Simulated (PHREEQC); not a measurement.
Synthetic water in mg/kgw, 25 °C, pH 7.4: Na 7520; K 0.252; Ca 150; Mg 220; Cl 8350; S(6) as SO4 4800; Alkalinity as HCO3 129; Ba 8.25; Si as SiO2 10.9.

Valence states are taken as typed.

Model: Pitzer model, pitzer.dat, run in PHREEQC.

No solid was allowed to form.

Predict the activity of water, osmotic coefficient.

activity of water 0.990; osmotic coefficient 0.876.

In which forms is C present?

HCO3- 94 %, CO2 5.4 % of the C.

Examples of supersaturated solids here: Barite. Others may be too. Species that the database lacks are ignored.
